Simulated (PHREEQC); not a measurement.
PHREEQC input (ion-association model, phreeqc.dat):

```
SOLUTION 1
  temp 90
  units mmol/kgw
  pH 7 charge
  S(6) 6.7
  Cu(2) 6.7
  N(5) 2.6
  B 3.8
END
```

Output (species under 1e-08 mol/kgw left out):

```
Initial solution 1.

-----------------------------Solution composition------------------------------

	Elements           Molality       Moles

	B                 3.800e-03   3.800e-03
	Cu(2)             6.700e-03   6.700e-03
	N(5)              2.600e-03   2.600e-03
	S(6)              6.700e-03   6.700e-03

----------------------------Description of solution----------------------------

                                       pH  =   2.963      Charge balance
                                       pe  =   4.000
    Specific Conductance (µS/cm,  90°C)  = 4372
                        Density (g/cm³)  =   0.96650
                               Volume (L)  =   1.03618
                        Activity of water  =   1.000
                 Ionic strength (mol/kgw)  =   2.013e-02
                       Mass of water (kg)  =   1.000e+00
                 Total alkalinity (eq/kg)  =  -2.600e-03
                       Temperature (°C)  =  90.00
                  Electrical balance (eq)  =  -7.893e-17
 Percent error, 100*(Cat-|An|)/(Cat+|An|)  =  -0.00
                               Iterations  =  10
                                  Total H  = 1.110264e+02
                                  Total O  = 5.555222e+01

----------------------------Distribution of species----------------------------

                                               Log       Log       Log    mole V
   Species          Molality    Activity  Molality  Activity     Gamma  cm³/mol

   H+              1.244e-03   1.088e-03    -2.905    -2.963    -0.058      0.00
   H2O             5.551e+01   9.997e-01     1.744    -0.000     0.000     18.66
B             3.800e-03
   H3BO3           3.800e-03   3.818e-03    -2.420    -2.418     0.002     42.04
Cu(2)         6.700e-03
   Cu+2            5.059e-03   2.797e-03    -2.296    -2.553    -0.257    -28.34
   CuSO4           1.640e-03   1.648e-03    -2.785    -2.783     0.002     17.28
   Cu2(OH)2+2      1.092e-07   5.774e-08    -6.962    -7.239    -0.277     (0)
   CuOH+           3.015e-08   2.568e-08    -7.521    -7.590    -0.070     (0)
N(5)          2.600e-03
   NO3-            2.600e-03   2.200e-03    -2.585    -2.658    -0.073     32.45
S(6)          6.700e-03
   SO4-2           3.703e-03   1.996e-03    -2.431    -2.700    -0.268     14.79
   CuSO4           1.640e-03   1.648e-03    -2.785    -2.783     0.002     17.28
   HSO4-           1.357e-03   1.157e-03    -2.868    -2.937    -0.069     41.24

------------------------------Saturation indices-------------------------------

  Phase               SI** log IAP   log K(363 K,   1 atm)

  H2(g)           -14.19    -17.31   -3.12  H2
  H2O(g)           -0.16     -0.00    0.16  H2O
  O2(g)           -37.43    -40.54   -3.11  O2

**For a gas, SI = log10(fugacity). Fugacity = pressure * phi / 1 atm.
  For ideal gases, phi = 1.
```

No solid was allowed to form. Away from 25 °C the constants follow the database's enthalpies or fits; those with neither stay at their 25 °C values. Rows of some solids may be left out of the saturation table. The pe isn't typed and stays at its default of 4, so the indices of metals, sulfur and redox gases mean little. Solids whose constants lack an enthalpy keep their 25 °C log K in the table.
